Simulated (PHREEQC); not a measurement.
A made-up water analysis in mmol/kgw, 90 °C, pH 6.43:

| constituent | mmol/kgw |
|---|---|
| Na | 536 |
| K | 39.2 |
| Ca | 0.951 |
| Mg | 20.4 |
| Cl | 582 |
| S(6) | 15.1 |
| Alkalinity (meq/kgw) | 0.0188 |
| Sr | 4.6 |
| Ba | 0.02 |

Valence states are taken as typed.

All values are PHREEQC results (Pitzer model, pitzer.dat), not measurements.

Each row changes one thing in this solution. Precipitation was switched off in this run.

| case | HCO3- (mol/kgw) | CO2 (mol/kgw) | MgOH+ (mol/kgw) | HSO4- (mol/kgw) | CO3-2 (mol/kgw) | MgCO3 (mol/kgw) | SI of Celestite (SrSO4) | SI of Barite (BaSO4) |
|---|---|---|---|---|---|---|---|---|
| as made | 1.61e-5 | 6.87e-6 | 1.79e-6 | 5.17e-7 | 1.95e-8 | 1.45e-8 | +1.04 | +1.04 |
| pH from 6.43 to 6.13 at the same alkalinity | 1.90e-5 | 1.62e-5 | 8.98e-7 | 1.03e-6 | 1.15e-8 | 8.54e-9 | +1.04 | +1.04 |
| temperature from 90 to 15 °C at the same typed pH | 1.92e-5 | 1.07e-5 | 8.63e-9 | 5.96e-8 | 1.13e-8 | 4.72e-9 | +0.79 | +1.69 |
| K from 39.2 to 118 mmol/kgw | 1.62e-5 | 6.86e-6 | 1.68e-6 | 5.21e-7 | 1.90e-8 | 1.34e-8 | +1.00 | +1.00 |

Some of these states are supersaturated (in Barite, Celestite, for instance). Constants without temperature data keep their 25 °C values here.
